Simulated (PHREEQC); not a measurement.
A made-up water analysis in mg/L, 25 °C, pH 3.47, pe 8.7:

| constituent | mg/L |
|---|---|
| Na | 189 |
| K | 2.94 |
| Ca | 145 |
| Mg | 14.1 |
| Cl | 33.1 |
| S(6) as SO4 | 801 |
| Ba | 2.75 |
| O(0) (dissolved oxygen) | 0.054 |
| Fe(3) | 1.12 |
| Zn | 0.583 |
| Mn(2) | 0.839 |
| Li | 0.309 |

Na is adjusted to close the charge balance.
Valence states are taken as typed.

All values are PHREEQC results (ion-association model, phreeqc.dat), not measurements.

| quantity | before | after |
|---|---|---|
| ionic strength (mol/kgw) | 0.0248 | 0.0890 |
| SO4-2 (mol/kgw) | 0.00683 | 0.0244 |
| Ca+2 (mol/kgw) | 0.00263 | 0.00873 |
| CaSO4 (mol/kgw) | 0.000988 | 0.00580 |
| Mg+2 (mol/kgw) | 0.000387 | 0.00122 |
| MgSO4 (mol/kgw) | 0.000194 | 0.00111 |
| SI of Gypsum (CaSO4:2H2O) | -0.67 | +0.10 |
| SI of Jarosite-K (KFe3(SO4)2(OH)6) | +0.75 | +2.92 |

Problem. What was changed between the two runs?
A. all concentrations times 4 at the same typed pH
B. Ba from 2.75 to 1.38 mg/L
C. K from 2.94 to 5.88 mg/L
D. temperature from 25 to 75 °C at the same typed pH

Solution. A, all concentrations times 4 at the same typed pH

This is a speciation only: nothing precipitates in the calculation. Some of these states are supersaturated (in Barite, Jarosite-K, for instance).
